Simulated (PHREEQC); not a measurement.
Dissolve 0.0013 mol/kgw HCl, 0.017 mol/kgw Li2SO4 and 0.06 mol/kgw NiSO4 at 20 °C. Closed to the air; pH follows from the charge balance.

Computed with PHREEQC (ion-association model, wateq4f.dat).

### Question
Give the saturation index SI = log(IAP/K) of Ni(OH)2 (Ni(OH)2), Morenosite (NiSO4:7H2O), before anything precipitates. Which could form?

### Answer
Ni(OH)2 -5.69; Morenosite -1.43. All of them are undersaturated. (pH 3.36.)

A positive SI says that a solid can form, not how fast.
